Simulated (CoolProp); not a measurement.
A simple Rankine cycle with R1234ze(E): condensing at 304.15 K, boiler at 2.19 MPa, turbine inlet 397.3 K, turbine efficiency 0.65, pump efficiency 0.7, no recuperator. Each further row changes one setting.

Values from CoolProp's reference Helmholtz-energy equation of state, Thol 2016.

| case | thermal efficiency (%) | net work (kJ/kg) | heat in (kJ/kg) | turbine exit temperature (K) | volume ratio over the turbine |
|---|---|---|---|---|---|
| as stated | 7.5 | 17.8 | 238 | 361.5 | 3.93 |
| turbine inlet 417.3 K | 7.5 | 19.6 | 262 | 383.2 | 3.83 |
| condensing temperature 296.15 K | 8.6 | 21.4 | 249 | 356.4 | 4.99 |
| boiler pressure 1.53 MPa | 5.7 | 14.1 | 246 | 373.6 | 2.63 |
| turbine efficiency 0.55 | 6.2 | 14.8 | 238 | 364.5 | 3.97 |
